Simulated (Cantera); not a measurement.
A Cantera script and what it prints.

```python
import numpy as np
import cantera as ct

gas_names = """
    H2O O3 Ca
""".split()
cond_names = """
    CaO2H2(s)
""".split()


# ... load() reads the species with a 1 bar reference pressure and builds the phases ...
species = {s.name: s for s in load("nasa_gas.yaml", gas_names) + load("nasa_condensed.yaml", cond_names)}
# Each term lists the table entries of one substance; the one whose range holds T is used.
reactions = {
    '3 H2O(g) + O3(g) + 3 Ca(g) = 3 Ca(OH)2':
        [(-3, ['H2O']), (-1, ['O3']), (-3, ['Ca']), (3, ['CaO2H2(s)'])],
}


def pick(names, T):
    return next(species[n] for n in names if species[n].thermo.min_temp <= T <= species[n].thermo.max_temp)


results = []
for label, terms in reactions.items():
    print(label)
    print("     T/K   dH/kJ  dS/(J/K)   dG/kJ   log10 K")
    for T in [300, 350, 500, 650, 800, 950]:
        used = [(nu, pick(names, T)) for nu, names in terms]
        dH = sum(nu * s.thermo.h(T) for nu, s in used) / 1e6
        dS = sum(nu * s.thermo.s(T) for nu, s in used) / 1e3
        dG = dH - T * dS / 1e3
        logK = -dG * 1e6 / (ct.gas_constant * T * np.log(10))
        results.append((label, T, dH, dS, dG, logK, [s.name for _, s in used]))
        print(f"{T:8g} {dH:8.1f} {dS:8.1f} {dG:8.1f} {logK:8.2f}")
```

Output:

```
3 H2O(g) + O3(g) + 3 Ca(g) = 3 Ca(OH)2
     T/K   dH/kJ  dS/(J/K)   dG/kJ   log10 K
     300  -2907.9  -1019.5  -2602.1   453.05
     350  -2904.5  -1008.9  -2551.3   380.76
     500  -2891.2   -977.7  -2402.4   250.97
     650  -2876.2   -951.4  -2257.8   181.43
     800  -2860.5   -929.7  -2116.7   138.21
     950  -2843.9   -910.7  -1978.7   108.80
```

Cantera with NASA thermochemical tables; ideal gases at 1 bar, condensed phases pure. Condensed species are held in their standard states even where they would react or evaporate.
